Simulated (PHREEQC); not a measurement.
PHREEQC input (ion-association model, wateq4f.dat):

```
SOLUTION 1
  temp 30
  units mol/kgw
  pH 7 charge
  S(6) 0.058
  Ni 0.058
END
```

Output:

```
Initial solution 1.

-----------------------------Solution composition------------------------------

	Elements           Molality       Moles

	Ni                5.800e-02   5.800e-02
	S(6)              5.800e-02   5.800e-02

----------------------------Description of solution----------------------------

                                       pH  =   5.995      Charge balance
                                       pe  =   4.000
                        Activity of water  =   0.998
                 Ionic strength (mol/kgw)  =   1.326e-01
                       Mass of water (kg)  =   1.000e+00
                 Total alkalinity (eq/kg)  =   1.309e-17
                       Temperature (°C)  =  30.00
                  Electrical balance (eq)  =   1.665e-15
 Percent error, 100*(Cat-|An|)/(Cat+|An|)  =   0.00
                               Iterations  =   7
                                  Total H  = 1.110124e+02
                                  Total O  = 5.573822e+01

----------------------------Distribution of species----------------------------

                                               Log       Log       Log    mole V
   Species          Molality    Activity  Molality  Activity     Gamma  cm³/mol

   H+              1.246e-06   1.013e-06    -5.904    -5.995    -0.090      0.00
   OH-             1.934e-08   1.427e-08    -7.714    -7.846    -0.132     (0)
   H2O             5.551e+01   9.985e-01     1.744    -0.001     0.000     18.09
H(0)          1.341e-23
   H2              6.704e-24   6.912e-24   -23.174   -23.160     0.013     (0)
Ni            5.800e-02
   Ni+2            3.316e-02   1.130e-02    -1.479    -1.947    -0.468     (0)
   NiSO4           2.480e-02   2.556e-02    -1.606    -1.592     0.013     (0)
   Ni(SO4)2-2      4.295e-05   1.464e-05    -4.367    -4.835    -0.468     (0)
   NiOH+           2.844e-06   2.173e-06    -5.546    -5.663    -0.117     (0)
   Ni(OH)2         1.066e-09   1.099e-09    -8.972    -8.959     0.013     (0)
   Ni(OH)3-        1.418e-14   1.083e-14   -13.848   -13.965    -0.117     (0)
O(0)          0.000e+00
   O2              0.000e+00   0.000e+00   -44.487   -44.474     0.013     (0)
S(6)          5.800e-02
   SO4-2           3.312e-02   1.112e-02    -1.480    -1.954    -0.474     (0)
   NiSO4           2.480e-02   2.556e-02    -1.606    -1.592     0.013     (0)
   Ni(SO4)2-2      4.295e-05   1.464e-05    -4.367    -4.835    -0.468     (0)
   HSO4-           1.620e-06   1.224e-06    -5.791    -5.912    -0.122     (0)

------------------------------Saturation indices-------------------------------

  Phase               SI** log IAP   log K(303 K,   1 atm)

  Bunsenite        -2.12     10.04   12.16  NiO
  H2(g)           -19.99    -23.16   -3.17  H2
  H2O(g)           -1.38     -0.00    1.38  H2O
  Morenosite       -1.58     -3.91   -2.32  NiSO4:7H2O
  Ni(OH)2          -1.13     10.04   11.17  Ni(OH)2
  Ni4(OH)6SO4      -5.78     26.22   32.00  Ni4(OH)6SO4
  O2(g)           -41.55    -44.47   -2.93  O2
  Retgersite       -1.88     -3.90   -2.03  NiSO4:6H2O

**For a gas, SI = log10(fugacity). Fugacity = pressure * phi / 1 atm.
  For ideal gases, phi = 1.
```

Precipitation was switched off in this run. Rows of some solids may be left out of the saturation table. The pe isn't typed and stays at its default of 4, so the indices of metals, sulfur and redox gases mean little.
